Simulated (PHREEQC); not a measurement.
PHREEQC input (ion-association model, phreeqc.dat):

```
SOLUTION 1
  temp 25
  units mmol/kgw
  pH 7 charge
  Cl 0.82
  Ca 0.41
END
USE solution 1
INCREMENTAL_REACTIONS true
KINETICS 1
  Pyrite
    -m0 1.6
    -parms 1.9 0.67 0.5 -0.11
  -steps 562500 562500 563000 562000 562000 563000 563000 562000 562000 563000 563000 562000 562000 563000 563000 562000
  -cvode true
EQUILIBRIUM_PHASES 1
  Gypsum 0 0
  Fe(OH)3(a) 0 0
  O2(g) -0.68 10
SELECTED_OUTPUT 1
  -reset false
  -pH true
  -pe true
  -ionic_strength true
  -water true
  -kinetic_reactants Pyrite
  -totals Ca Cl Fe S Fe(2) Fe(3) S(-2) S(6)
  -molalities H+ Ca+2 Fe+2 Cl- SO4-2 OH- O2 HSO4- S-2 HS-
    H2S CaOH+ CaSO4 CaHSO4+ FeOH+ Fe(OH)3- FeCl+ FeSO4 FeHSO4+ Fe(HS)2
    Fe(HS)3- Fe+3 FeOH+2 Fe(OH)2+ Fe(OH)3 Fe(OH)4- Fe(OH)2 Fe2(OH)2+4 Fe3(OH)4+5 FeCl+2
    FeCl2+ FeCl3 FeSO4+ FeHSO4+2 Fe(SO4)2-
  -equilibrium_phases Gypsum Fe(OH)3(a)
  -saturation_indices Pyrite
PRINT
  -reset false
END
```

Selected output (columns that matter, 16 of 16 rows; time (s) added in front):

```
time (s)	pH	mu	Ca	Cl	Fe	S	m_H+	m_Ca+2	m_Cl-	m_SO4-2	m_OH-	si_Pyrite	k_Pyrite	dk_Pyrite
562500	2.0952	0.036642	0.00041005	0.00082011	0.013623	0.027246	0.0092716	0.00028477	0.00081254	0.009119	1.5142e-12	-221.11	1.5864	-0.013621
1.125e+06	1.8952	0.062036	0.0004101	0.00082019	0.025723	0.051445	0.015066	0.0002655	0.00080949	0.014535	9.9695e-13	-220.52	1.5743	-0.012095
1.688e+06	1.7825	0.085225	0.00041014	0.00082028	0.037273	0.074545	0.019834	0.00025514	0.00080711	0.01904	7.9166e-13	-220.2	1.5627	-0.011543
2.25e+06	1.7051	0.10717	0.00041018	0.00082036	0.048436	0.096872	0.023976	0.00024806	0.0008051	0.023053	6.7726e-13	-219.98	1.5516	-0.011155
2.812e+06	1.6464	0.12832	0.00041022	0.00082044	0.059322	0.11864	0.027687	0.00024263	0.00080333	0.026757	6.0264e-13	-219.81	1.5407	-0.010875
3.375e+06	1.5994	0.14891	0.00041026	0.00082052	0.07	0.14	0.031081	0.00023816	0.00080174	0.030249	5.4929e-13	-219.68	1.53	-0.010665
3.938e+06	1.5604	0.16904	0.0004103	0.0008206	0.080483	0.16097	0.03422	0.00023433	0.0008003	0.033575	5.0889e-13	-219.57	1.5196	-0.010469
4.5e+06	1.5271	0.18874	0.00041034	0.00082068	0.090777	0.18155	0.037149	0.00023095	0.00079897	0.036763	4.7701e-13	-219.47	1.5093	-0.010278
5.062e+06	1.498	0.2081	0.00041038	0.00082075	0.10092	0.20184	0.039909	0.0002279	0.00079774	0.039841	4.5098e-13	-219.39	1.4992	-0.010123
5.625e+06	1.4722	0.22718	0.00041041	0.00082082	0.11094	0.22187	0.042531	0.0002251	0.00079659	0.042831	4.2917e-13	-219.31	1.4892	-0.0099988
6.188e+06	1.449	0.24597	0.00041045	0.0008209	0.12082	0.24165	0.045033	0.00022251	0.0007955	0.04574	4.1056e-13	-219.25	1.4793	-0.0098669
6.75e+06	1.4281	0.26448	0.00041048	0.00082097	0.13057	0.26114	0.047426	0.00022008	0.00079448	0.048572	3.9444e-13	-219.19	1.4696	-0.0097264
7.312e+06	1.4088	0.28274	0.00041052	0.00082104	0.14021	0.28041	0.04973	0.0002178	0.0007935	0.051338	3.8026e-13	-219.13	1.46	-0.0096106
7.875e+06	1.391	0.30079	0.00041056	0.00082111	0.14975	0.2995	0.051959	0.00021563	0.00079257	0.054049	3.6762e-13	-219.08	1.4505	-0.0095177
8.438e+06	1.3745	0.31862	0.00041059	0.00082118	0.15919	0.31838	0.054119	0.00021357	0.00079168	0.056706	3.5626e-13	-219.03	1.441	-0.0094127
9e+06	1.3591	0.33621	0.00041062	0.00082125	0.16851	0.33702	0.056214	0.00021159	0.00079082	0.059307	3.46e-13	-218.99	1.4317	-0.0092959
```
